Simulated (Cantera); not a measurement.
Charge: 1 mol Ti, 0.69 mol NH3, held at 1900 K and 9.00 Torr.

Cantera equilibrium calculation (NASA polynomials, part measured and part estimated; ideal gas, pure solids and liquids). Candidate condensed phases: Ti, TiN; 10 gas species. Mutual solubility and eutectic melting of coexisting phases are not modelled. TiN: taken at fixed stoichiometry. Condensed phases not in the tables: Ti2N, N, O or C dissolved in the metal. The numbers say what is thermodynamically allowed, not how fast it happens.

Base state: H2 0.993, H 0.00722, Ti 0.000202 (mole fractions); condensed: Ti(β) + TiN(s).

Problem. What changes in the equilibrium state with this change: NH3 from 0.69 to 4.8 mol?

Solution. 
| species | before | after |
|---|---|---|
| H2 | 0.993 | 0.785 |
| N2 | 1.56e-7 | 0.208 |
| H | 0.00722 | 0.00642 |
| Ti | 0.000202 | 1.75e-7 |
| Ti(β), mol | 0.310 | 0 |
| TiN(s), mol | 0.690 | 1.000 |

Problem. What changes in the equilibrium state with this change: temperature from 1900 K to 2048 K?

Solution. 
```
species        before    after
-----------  --------  -------
H2              0.993    0.978
H             0.00722   0.0202
Ti           0.000202  0.00153
Ti(β), mol      0.310        0
TiN(s), mol     0.690    0.690
Ti(l), mol          0    0.308
```
